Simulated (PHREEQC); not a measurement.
2.5 g of hydrous ferric oxide (600 m²/g; 0.2 weak and 0.005 strong sites per Fe, Dzombak-Morel constants, diffuse double layer) in 1 kg of water with 0.001 mol/kgw of an inert sodium salt and 0.00014 mol CuCl2, 0.0056 mol CuSO4 and 8.6e-06 mol BaCl2, at 25 °C; the pH is set by adding NaOH or the inert anion's acid. Oxygen alone is held at its pressure in air (log pO2 = -0.68). No CO2 enters from the air. Precipitation was switched off in this run.

The series has 17 steps of pH, from 3 to 9.

Model: ion-association model, wateq4f.dat, run in PHREEQC.

Task: Near which pH is half of the Cu sorbed, and on which side is more sorbed?

Result: Near pH 5.1, with more sorbed at higher pH.

Along this series the solution becomes supersaturated in solids that the run did not let form, among them Barite, Cu(OH)2, Brochantite, Antlerite, Atacamite. The database's constant for dissolved Cu(OH)2 is higher than later reviews accept. The oxide is taken as insoluble; below pH 4 it would dissolve.
